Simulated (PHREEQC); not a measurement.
PHREEQC input (ion-association model, phreeqc.dat):

```
SOLUTION 1
  temp 25
  units mol/kgw
  pH 7 charge
  C(4) 0.0337
  K 0.062
END
```

Output (species under 1e-10 mol/kgw left out):

```
Initial solution 1.

-----------------------------Solution composition------------------------------

	Elements           Molality       Moles

	C(4)              3.370e-02   3.370e-02
	K                 6.200e-02   6.200e-02

----------------------------Description of solution----------------------------

                                       pH  =  10.690      Charge balance
                                       pe  =   4.000
    Specific Conductance (µS/cm,  25°C)  = 6963
                        Density (g/cm³)  =   1.00089
                               Volume (L)  =   1.00357
                        Activity of water  =   0.998
                 Ionic strength (mol/kgw)  =   8.966e-02
                       Mass of water (kg)  =   1.000e+00
                 Total alkalinity (eq/kg)  =   6.200e-02
                       Total CO2 (mol/kg)  =   3.370e-02
                       Temperature (°C)  =  25.00
                  Electrical balance (eq)  =  -2.296e-11
 Percent error, 100*(Cat-|An|)/(Cat+|An|)  =  -0.00
                               Iterations  =   8
                                  Total H  = 1.110191e+02
                                  Total O  = 5.560796e+01

----------------------------Distribution of species----------------------------

                                               Log       Log       Log    mole V
   Species          Molality    Activity  Molality  Activity     Gamma  cm³/mol

   OH-             6.432e-04   4.952e-04    -3.192    -3.305    -0.114     -3.76
   H2O             5.551e+01   9.984e-01     1.744    -0.001     0.000     18.07
C(4)          3.370e-02
   CO3-2           2.766e-02   1.104e-02    -1.558    -1.957    -0.399     -4.22
   HCO3-           6.043e-03   4.803e-03    -2.219    -2.319    -0.100     25.14
   CO2             2.162e-07   2.207e-07    -6.665    -6.656     0.009     34.43
K             6.200e-02
   K+              6.200e-02   4.788e-02    -1.208    -1.320    -0.112      9.23

------------------------------Saturation indices-------------------------------

  Phase               SI** log IAP   log K(298 K,   1 atm)

  CO2(g)           -5.19     -6.66   -1.47  CO2
  H2(g)           -29.43    -32.53   -3.10  H2
  H2O(g)           -1.50     -0.00    1.50  H2O
  O2(g)           -24.43    -27.32   -2.89  O2

**For a gas, SI = log10(fugacity). Fugacity = pressure * phi / 1 atm.
  For ideal gases, phi = 1.
```

Precipitation was switched off in this run. Complexes and solids missing from the database can't appear. Rows of some solids may be left out of the saturation table. The pe isn't typed and stays at its default of 4, so the indices of metals, sulfur and redox gases mean little.
